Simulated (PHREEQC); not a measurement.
PHREEQC input (ion-association model, wateq4f.dat):

```
SOLUTION 1
  temp 40
  units mmol/kgw
  pH 7 charge
  As(5) 2.2
  Na 4.4
  S(6) 0.14
  Cl 0.62
  Ca 0.31
END
```

Output (species under 1e-10 mol/kgw left out):

```
Initial solution 1.

-----------------------------Solution composition------------------------------

	Elements           Molality       Moles

	As(5)             2.200e-03   2.200e-03
	Ca                3.100e-04   3.100e-04
	Cl                6.200e-04   6.200e-04
	Na                4.400e-03   4.400e-03
	S(6)              1.400e-04   1.400e-04

----------------------------Description of solution----------------------------

                                       pH  =   7.843      Charge balance
                                       pe  =   4.000
                        Activity of water  =   1.000
                 Ionic strength (mol/kgw)  =   7.366e-03
                       Mass of water (kg)  =   1.000e+00
                 Total alkalinity (eq/kg)  =   1.920e-03
                       Temperature (°C)  =  40.00
                  Electrical balance (eq)  =  -2.160e-12
 Percent error, 100*(Cat-|An|)/(Cat+|An|)  =  -0.00
                               Iterations  =   5
                                  Total H  = 1.110149e+02
                                  Total O  = 5.551558e+01

----------------------------Distribution of species----------------------------

                                               Log       Log       Log    mole V
   Species          Molality    Activity  Molality  Activity     Gamma  cm³/mol

   OH-             2.192e-06   1.995e-06    -5.659    -5.700    -0.041     (0)
   H+              1.559e-08   1.435e-08    -7.807    -7.843    -0.036      0.00
   H2O             5.551e+01   9.999e-01     1.744    -0.000     0.000     18.16
As(5)         2.200e-03
   HAsO4-2         1.916e-03   1.323e-03    -2.717    -2.879    -0.161     (0)
   H2AsO4-         2.829e-04   2.578e-04    -3.548    -3.589    -0.040     (0)
   AsO4-3          6.756e-07   2.933e-07    -6.170    -6.533    -0.362     (0)
   H3AsO4          8.448e-10   8.462e-10    -9.073    -9.073     0.001     (0)
Ca            3.100e-04
   Ca+2            3.055e-04   2.131e-04    -3.515    -3.671    -0.156     (0)
   CaSO4           4.495e-06   4.503e-06    -5.347    -5.347     0.001     (0)
   CaOH+           2.693e-09   2.465e-09    -8.570    -8.608    -0.038     (0)
Cl            6.200e-04
   Cl-             6.200e-04   5.644e-04    -3.208    -3.248    -0.041     (0)
Na            4.400e-03
   Na+             4.398e-03   4.012e-03    -2.357    -2.397    -0.040     (0)
   NaSO4-          2.232e-06   2.040e-06    -5.651    -5.690    -0.039     (0)
S(6)          1.400e-04
   SO4-2           1.333e-04   9.266e-05    -3.875    -4.033    -0.158     (0)
   CaSO4           4.495e-06   4.503e-06    -5.347    -5.347     0.001     (0)
   NaSO4-          2.232e-06   2.040e-06    -5.651    -5.690    -0.039     (0)
   HSO4-           2.003e-10   1.827e-10    -9.698    -9.738    -0.040     (0)

------------------------------Saturation indices-------------------------------

  Phase               SI** log IAP   log K(313 K,   1 atm)

  As2O5(cr)       -26.11    -18.14    7.96  As2O5
  Ca3(AsO4)2:4w    -5.17    -24.08  -18.91  Ca3(AsO4)2:4H2O
  Gypsum           -3.11     -7.70   -4.60  CaSO4:2H2O
  H2(g)           -23.69    -26.90   -3.21  H2
  H2O(g)           -1.14     -0.00    1.14  H2O
  Halite           -7.26     -5.65    1.61  NaCl
  Mirabilite       -8.38     -8.83   -0.45  Na2SO4:10H2O
  O2(g)           -30.99    -33.98   -2.98  O2
  Portlandite      -9.70     12.01   21.71  Ca(OH)2
  Thenardite       -8.63     -8.83   -0.20  Na2SO4

**For a gas, SI = log10(fugacity). Fugacity = pressure * phi / 1 atm.
  For ideal gases, phi = 1.
```

This is a speciation only: nothing precipitates in the calculation. Complexes and solids missing from the database can't appear. Constants without temperature data keep their 25 °C values here. The database has no arsenate complexes of Ca. Rows of some solids may be left out of the saturation table. The pe isn't typed and stays at its default of 4, so the indices of metals, sulfur and redox gases mean little. Solids whose constants lack an enthalpy keep their 25 °C log K in the table.
